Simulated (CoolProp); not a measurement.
A single-stage vapour-compression cycle with the fluid: evaporating at 241.15 K (dew point), condensing at 304.15 K (bubble point), superheat 8 K, subcooling 2 K, compressor efficiency 0.9, no pressure losses. The same conditions are run with several fluids, on thermodynamics alone (safety and materials aside).

Model: reference Helmholtz-energy equation of state of each fluid (trans-2-butene: Lemmon 2005; propane: Lemmon 2009; CH2F2 (R32): Tillner-Roth 1997; R115: Lemmon 2016; 1-butene: Lemmon 2005; R1234yf: Lemmon 2022), in CoolProp.

Task: Rank trans-2-butene, propane, CH2F2 (R32), R115, 1-butene, R1234yf by cooling COP, highest first.

Result: trans-2-butene (2.76), 1-butene (2.73), propane (2.57), CH2F2 (R32) (2.51), R1234yf (2.44), R115 (2.22)

```json
[
 {"fluid": "trans-2-butene", "pressure ratio": "11.9", "discharge temperature (K)": "328.2", "refrigerating effect (kJ/kg)": "310", "volumetric capacity (kJ/m³)": "201"},
 {"fluid": "propane", "pressure ratio": "7.13", "discharge temperature (K)": "328.5", "refrigerating effect (kJ/kg)": "274", "volumetric capacity (kJ/m³)": "947"},
 {"fluid": "CH2F2 (R32)", "pressure ratio": "7.86", "discharge temperature (K)": "384.6", "refrigerating effect (kJ/kg)": "260", "volumetric capacity (kJ/m³)": "1750"},
 {"fluid": "R115", "pressure ratio": "7.62", "discharge temperature (K)": "306.9", "refrigerating effect (kJ/kg)": "65.4", "volumetric capacity (kJ/m³)": "708"},
 {"fluid": "1-butene", "pressure ratio": "10.8", "discharge temperature (K)": "327.9", "refrigerating effect (kJ/kg)": "292", "volumetric capacity (kJ/m³)": "265"},
 {"fluid": "R1234yf", "pressure ratio": "8.90", "discharge temperature (K)": "314.1", "refrigerating effect (kJ/kg)": "109", "volumetric capacity (kJ/m³)": "565"}
]
```
